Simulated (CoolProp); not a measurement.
The fluid at 389.85 K and 0.299 MPa (stagnation) flows isentropically through a choked orifice. The same conditions are run with several fluids, on thermodynamics alone (safety and materials aside).

Values from CoolProp's reference Helmholtz-energy equation of state of each fluid (diethyl ether: Thol 2014; R21: Platzer 1990; carbonyl sulfide: Lemmon 2006; dry air: Lemmon 2000; R1234ze(Z): Akasaka 2019). The equations of Platzer and Polt are older, rougher fits. Blends and air are pseudo-pure fits.

Question: Rank diethyl ether, R21, carbonyl sulfide, dry air, R1234ze(Z) by throat to inlet pressure ratio, highest first.

Answer: diethyl ether (0.598), R1234ze(Z) (0.593), R21 (0.579), carbonyl sulfide (0.559), dry air (0.528)

| fluid | mass flux (kg/(m² s)) | throat temperature (K) |
|---|---|---|
| diethyl ether | 901 | 377.1 |
| R21 | 1090 | 363.7 |
| carbonyl sulfide | 847 | 349.4 |
| dry air | 612 | 325.0 |
| R1234ze(Z) | 1120 | 373.9 |
